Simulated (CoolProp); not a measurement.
Computed with CoolProp (reference Helmholtz-energy equation of state, Akasaka 2012).

Question: For CF3OCH3 (HFE-143m), give the phase and the cp (kJ/(kg K)), speed of sound (m/s), isothermal compressibility (1/MPa), expansivity (1/kK) at 107.35 °C and 4.36 bar; 131.05 °C and 4.36 bar; 146.85 °C and 4.36 bar.

Answer: 
- 107.35 °C and 4.36 bar: gas; cp 1.09, speed of sound 179, isothermal compressibility 2.40, expansivity 3.08
- 131.05 °C and 4.36 bar: gas; cp 1.12, speed of sound 185, isothermal compressibility 2.38, expansivity 2.81
- 146.85 °C and 4.36 bar: gas; cp 1.14, speed of sound 189, isothermal compressibility 2.37, expansivity 2.66
